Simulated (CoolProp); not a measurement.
A single-stage vapour-compression cycle with the fluid: evaporating at 200.15 K (dew point), condensing at 230.15 K (bubble point), superheat 8 K, subcooling 8 K, compressor efficiency 0.6, no pressure losses. The same conditions are run with several fluids, on thermodynamics alone (safety and materials aside).

Values from CoolProp's reference Helmholtz-energy equation of state of each fluid (hydrogen sulfide: Lemmon 2006; propylene: Lemmon 2013; C3F8 (R218): Lemmon 2006; carbonyl sulfide: Lemmon 2006; CH2F2 (R32): Tillner-Roth 1997; CHF3 (R23): Penoncello 2003).

```
fluid             cooling COP  pressure ratio  discharge temperature (K)  refrigerating effect (kJ/kg)  volumetric capacity (kJ/m³)
----------------  -----------  --------------  -------------------------  ----------------------------  ---------------------------
hydrogen sulfide         3.48            4.46                      359.8                           525                          532
propylene                3.68            4.61                      294.6                           428                          285
C3F8 (R218)              3.75            5.52                      250.1                           102                          154
carbonyl sulfide         3.55            4.55                      337.2                           303                          326
CH2F2 (R32)              3.49            5.18                      342.8                           375                          342
CHF3 (R23)               3.55            3.80                      298.7                           209                         1480
```
